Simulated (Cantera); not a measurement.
Dilute partial oxidation

A perfectly stirred reactor is fed with C2H6 : O2 : N2 = 0.0032 : 0.0051 : 1 (molar parts), equivalence ratio 2.2, at 1.78 atm; it is held at 1525 K, and followed from long to short residence time.

Computed with Cantera and GRI-Mech 3.0 (53 species, 325 reactions).

```csv
τ (s),x C2H6,x O2,x O,x HO2,x OH,x CH4
7.2,1.09e-6,3.36e-5,1.70e-9,2.71e-9,7.35e-8,0.000551
2.4,2.49e-6,6.86e-5,4.66e-9,6.53e-9,1.16e-7,0.000567
0.79,5.15e-6,0.000124,1.28e-8,1.50e-8,1.99e-7,0.000519
0.26,9.67e-6,0.000204,3.52e-8,3.25e-8,3.68e-7,0.000438
0.087,1.67e-5,0.000316,9.55e-8,6.61e-8,7.11e-7,0.000356
0.029,2.79e-5,0.000479,2.59e-7,1.28e-7,1.42e-6,0.000298
0.0095,4.89e-5,0.000751,6.84e-7,2.43e-7,2.80e-6,0.000278
0.0032,9.37e-5,0.00124,1.57e-6,4.71e-7,5.11e-6,0.000297
0.0010,0.000223,0.00221,2.94e-6,1.03e-6,8.42e-6,0.000342
0.00035,0.000575,0.00352,3.54e-6,1.99e-6,9.83e-6,0.000326
0.00012,0.00150,0.00462,2.62e-6,2.55e-6,7.03e-6,0.000169
```
x: mole fraction; the columns are a selection and need not sum to one.
